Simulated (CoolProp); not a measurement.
A single-stage vapour-compression cycle with the fluid: evaporating at 218.15 K (dew point), condensing at 260.15 K (bubble point), superheat 8 K, subcooling 0 K, compressor efficiency 0.85, no pressure losses. The same conditions are run with several fluids, on thermodynamics alone (safety and materials aside).

Values from CoolProp's reference Helmholtz-energy equation of state of each fluid (ethane: Bücker 2006; dimethyl ether: Wu 2011; ammonia: Gao 2020; R152A: Outcalt 1996; C2F6 (R116): Lemmon 2006; R1234yf: Lemmon 2022).

Q: Rank ethane, dimethyl ether, ammonia, R152A, C2F6 (R116), R1234yf by cooling COP, highest first.

A: dimethyl ether (3.78), R152A (3.76), R1234yf (3.70), ammonia (3.51), ethane (3.40), C2F6 (R116) (3.06)

```json
[
 {"fluid": "ethane", "pressure ratio": "3.74", "discharge temperature (K)": "299.4", "refrigerating effect (kJ/kg)": "332", "volumetric capacity (kJ/m³)": "2670"},
 {"fluid": "dimethyl ether", "pressure ratio": "7.51", "discharge temperature (K)": "310.1", "refrigerating effect (kJ/kg)": "415", "volumetric capacity (kJ/m³)": "226"},
 {"fluid": "ammonia", "pressure ratio": "8.54", "discharge temperature (K)": "396.2", "refrigerating effect (kJ/kg)": "1260", "volumetric capacity (kJ/m³)": "347"},
 {"fluid": "R152A", "pressure ratio": "7.88", "discharge temperature (K)": "311.5", "refrigerating effect (kJ/kg)": "295", "volumetric capacity (kJ/m³)": "215"},
 {"fluid": "C2F6 (R116)", "pressure ratio": "4.26", "discharge temperature (K)": "270.2", "refrigerating effect (kJ/kg)": "65.4", "volumetric capacity (kJ/m³)": "1590"},
 {"fluid": "R1234yf", "pressure ratio": "7.03", "discharge temperature (K)": "280.2", "refrigerating effect (kJ/kg)": "149", "volumetric capacity (kJ/m³)": "259"}
]
```
